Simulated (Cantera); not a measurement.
An adiabatic, constant-volume homogeneous reactor starts with C2H4 : O2 : N2 = 1 : 1.76 : 6.64 (molar parts), at 1100 K and 0.220 bar. Integrator tolerance rtol = 1e-08.

Model: GRI-Mech 3.0 (53 species, 325 reactions), integrated in Cantera. GRI-Mech 3.0 was tuned for natural gas; its chemistry of ethylene as a main component is partial and can be far from experiment.

Q: What does this change do: initial temperature 1100 to 1775 K?

A: 
| quantity | before | after |
|---|---|---|
| time of steepest temperature rise | 5.22 ms | 51.5 µs |
| temperature at 9.00 s | 2803 K | 2963 K |
| equilibrium temperature | 2803 K | 2963 K |
| x(C2H4) at 9.00 s | <1e-12 (gas-phase equilibrium <1e-12) | <1e-12 (gas-phase equilibrium <1e-12) |
| x(O2) at 9.00 s | 0.00128 (gas-phase equilibrium 0.00128) | 0.00390 (gas-phase equilibrium 0.00390) |
| x(C2H2) at 9.00 s | <1e-12 (gas-phase equilibrium <1e-12) | <1e-12 (gas-phase equilibrium <1e-12) |
| x(HO2) at 9.00 s | 5.44e-7 (gas-phase equilibrium 5.44e-7) | 1.37e-6 (gas-phase equilibrium 1.37e-6) |
| x(CO2) at 9.00 s | 0.0288 (gas-phase equilibrium 0.0288) | 0.0221 (gas-phase equilibrium 0.0221) |
| x(C2H6) at 9.00 s | <1e-12 (gas-phase equilibrium <1e-12) | <1e-12 (gas-phase equilibrium <1e-12) |
Above 3000 K some thermodynamic fits are extrapolated.

Q: What does this change do: pressure from 0.220 bar to 1.20 bar?

A: 
| quantity | before | after |
|---|---|---|
| time of steepest temperature rise | 5.22 ms | 10.5 ms |
| temperature at 9.00 s | 2803 K | 2930 K |
| equilibrium temperature | 2803 K | 2930 K |
| x(C2H4) at 9.00 s | <1e-12 (gas-phase equilibrium <1e-12) | <1e-12 (gas-phase equilibrium <1e-12) |
| x(O2) at 9.00 s | 0.00128 (gas-phase equilibrium 0.00128) | 0.000631 (gas-phase equilibrium 0.000631) |
| x(C2H2) at 9.00 s | <1e-12 (gas-phase equilibrium <1e-12) | <1e-12 (gas-phase equilibrium <1e-12) |
| x(HO2) at 9.00 s | 5.44e-7 (gas-phase equilibrium 5.44e-7) | 6.58e-7 (gas-phase equilibrium 6.58e-7) |
| x(CO2) at 9.00 s | 0.0288 (gas-phase equilibrium 0.0288) | 0.0292 (gas-phase equilibrium 0.0292) |
| x(C2H6) at 9.00 s | <1e-12 (gas-phase equilibrium <1e-12) | <1e-12 (gas-phase equilibrium <1e-12) |
